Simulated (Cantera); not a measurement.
Cantera with NASA thermochemical tables; ideal gases at 1 bar, condensed phases pure. Values are per mole of reaction as written; species without (g) are pure solids or liquids, kept so even where they would boil at 1 bar.

Zr + H2O2(g) ⇌ 2 H(g) + ZrO2

```json
[
 {"T (K)": "1998", "ΔH° (kJ)": "-484.6", "ΔS° (J/K)": "56.8", "ΔG° (kJ)": "-598.1", "log10 K": "15.64", "condensed phases": "Zr(β), ZrO2(tetragonal)"},
 {"T (K)": "2073", "ΔH° (kJ)": "-484.1", "ΔS° (J/K)": "57.0", "ΔG° (kJ)": "-602.3", "log10 K": "15.18", "condensed phases": "Zr(β), ZrO2(tetragonal)"},
 {"T (K)": "2148", "ΔH° (kJ)": "-504.7", "ΔS° (J/K)": "47.3", "ΔG° (kJ)": "-606.4", "log10 K": "14.75", "condensed phases": "Zr(l), ZrO2(tetragonal)"},
 {"T (K)": "2223", "ΔH° (kJ)": "-504.8", "ΔS° (J/K)": "47.3", "ΔG° (kJ)": "-610.0", "log10 K": "14.33", "condensed phases": "Zr(l), ZrO2(tetragonal)"},
 {"T (K)": "2298", "ΔH° (kJ)": "-504.9", "ΔS° (J/K)": "47.3", "ΔG° (kJ)": "-613.5", "log10 K": "13.94", "condensed phases": "Zr(l), ZrO2(tetragonal)"},
 {"T (K)": "2373", "ΔH° (kJ)": "-505.0", "ΔS° (J/K)": "47.2", "ΔG° (kJ)": "-617.0", "log10 K": "13.58", "condensed phases": "Zr(l), ZrO2(tetragonal)"},
 {"T (K)": "2448", "ΔH° (kJ)": "[?]", "ΔS° (J/K)": "[?]", "ΔG° (kJ)": "[?]", "log10 K": "[?]", "condensed phases": "Zr(l), ZrO2(tetragonal)"},
 {"T (K)": "2523", "ΔH° (kJ)": "-505.4", "ΔS° (J/K)": "47.1", "ΔG° (kJ)": "-624.1", "log10 K": "12.92", "condensed phases": "Zr(l), ZrO2(tetragonal)"},
 {"T (K)": "2598", "ΔH° (kJ)": "[?]", "ΔS° (J/K)": "[?]", "ΔG° (kJ)": "[?]", "log10 K": "[?]", "condensed phases": "Zr(l), ZrO2(tetragonal)"},
 {"T (K)": "2673", "ΔH° (kJ)": "[?]", "ΔS° (J/K)": "[?]", "ΔG° (kJ)": "[?]", "log10 K": "[?]", "condensed phases": "Zr(l), ZrO2(s)"}
]
```

**Question.** What belongs in the gaps?

**Answer.** 
- 2448, ΔH° (kJ): -505.2
- 2448, ΔS° (J/K): 47.1
- 2448, ΔG° (kJ): -620.6
- 2448, log10 K: 13.24
- 2598, ΔH° (kJ): -505.6
- 2598, ΔS° (J/K): 47.0
- 2598, ΔG° (kJ): -627.6
- 2598, log10 K: 12.62
- 2673, ΔH° (kJ): -505.9
- 2673, ΔS° (J/K): 46.9
- 2673, ΔG° (kJ): -631.2
- 2673, log10 K: 12.33
